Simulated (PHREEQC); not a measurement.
PHREEQC input (ion-association model, phreeqc.dat):

```
SOLUTION 1
  temp 20
  units mol/kgw
  pH 7 charge
  P 0.0041
  K 0.0041
  Cl 0.0027
  Si 0.0001
END
```

Output:

```
Initial solution 1.

-----------------------------Solution composition------------------------------

	Elements           Molality       Moles

	Cl                2.700e-03   2.700e-03
	K                 4.100e-03   4.100e-03
	P                 4.100e-03   4.100e-03
	Si                1.000e-04   1.000e-04

----------------------------Description of solution----------------------------

                                       pH  =   2.745      Charge balance
                                       pe  =   4.000
    Specific Conductance (µS/cm,  20°C)  = 1083
                        Density (g/cm³)  =   0.99863
                               Volume (L)  =   1.00204
                        Activity of water  =   1.000
                 Ionic strength (mol/kgw)  =   6.035e-03
                       Mass of water (kg)  =   1.000e+00
                 Total alkalinity (eq/kg)  =  -2.700e-03
                       Temperature (°C)  =  20.00
                  Electrical balance (eq)  =   3.580e-17
 Percent error, 100*(Cat-|An|)/(Cat+|An|)  =   0.00
                               Iterations  =  10
                                  Total H  = 1.110237e+02
                                  Total O  = 5.552302e+01

----------------------------Distribution of species----------------------------

                                               Log       Log       Log    mole V
   Species          Molality    Activity  Molality  Activity     Gamma  cm³/mol

   H+              1.934e-03   1.797e-03    -2.713    -2.745    -0.032      0.00
   OH-             4.138e-12   3.808e-12   -11.383   -11.419    -0.036     -4.28
   H2O             5.551e+01   9.998e-01     1.744    -0.000     0.000     18.05
Cl            2.700e-03
   Cl-             2.700e-03   2.486e-03    -2.569    -2.604    -0.036     17.95
H(0)          4.804e-17
   H2              2.402e-17   2.405e-17   -16.619   -16.619     0.001     28.61
K             4.100e-03
   K+              4.100e-03   3.774e-03    -2.387    -2.423    -0.036      8.88
   KHPO4-          8.238e-10   7.608e-10    -9.084    -9.119    -0.035     38.54
O(0)          0.000e+00
   O2              0.000e+00   0.000e+00   -60.784   -60.784     0.001     29.98
P             4.100e-03
   H2PO4-          3.334e-03   3.079e-03    -2.477    -2.512    -0.035     33.37
   H3PO4           7.657e-04   7.668e-04    -3.116    -3.115     0.001     47.12
   HPO4-2          1.425e-07   1.034e-07    -6.846    -6.986    -0.139      7.02
   KHPO4-          8.238e-10   7.608e-10    -9.084    -9.119    -0.035     38.54
   PO4-3           4.906e-17   2.343e-17   -16.309   -16.630    -0.321    -22.44
Si            1.000e-04
   H4SiO4          1.000e-04   1.001e-04    -4.000    -3.999     0.001     52.53
   H3SiO4-         7.452e-12   6.865e-12   -11.128   -11.163    -0.036     27.88
   H2SiO4-2        2.554e-22   1.858e-22   -21.593   -21.731    -0.138     (0)

------------------------------Saturation indices-------------------------------

  Phase               SI** log IAP   log K(293 K,   1 atm)

  Chalcedony       -0.39     -4.00   -3.61  SiO2
  H2(g)           -13.53    -16.62   -3.09  H2
  H2O(g)           -1.63     -0.00    1.63  H2O
  O2(g)           -57.93    -60.78   -2.85  O2
  Quartz            0.06     -4.00   -4.06  SiO2
  SiO2(a)          -1.25     -4.00   -2.75  SiO2
  Sylvite          -5.90     -5.03    0.87  KCl

**For a gas, SI = log10(fugacity). Fugacity = pressure * phi / 1 atm.
  For ideal gases, phi = 1.
```

This is a speciation only: nothing precipitates in the calculation. Examples of supersaturated solids here: Quartz (slow to form). Others may be too. Rows of some solids may be left out of the saturation table. The pe isn't typed and stays at its default of 4, so the indices of metals, sulfur and redox gases mean little.
